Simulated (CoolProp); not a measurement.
The fluid at 309.09 K and 10.7 MPa (liquid) is heated at constant pressure to 420.5 K. The same conditions are run with several fluids, on thermodynamics alone (safety and materials aside).

Computed with CoolProp (reference Helmholtz-energy equation of state of each fluid (diethyl ether: Thol 2014; n-pentane: Thol 2019; R114: Platzer 1990; dodecamethylpentasiloxane (MD3M): Thol 2019; R152A: Outcalt 1996)). The equations of Platzer and Polt are older, rougher fits.

Q: Rank diethyl ether, n-pentane, R114, dodecamethylpentasiloxane (MD3M), R152A by heat (kJ/kg), highest first.

A: n-pentane (288), diethyl ether (281), R152A (231), dodecamethylpentasiloxane (MD3M) (206), R114 (117)

```
fluid                               final phase  final density (kg/m³)
--------------------------------  -------------  ---------------------
diethyl ether                            liquid                    574
n-pentane                                liquid                    511
R114                                     liquid                   1110
dodecamethylpentasiloxane (MD3M)         liquid                    777
R152A                             supercritical                    544
```
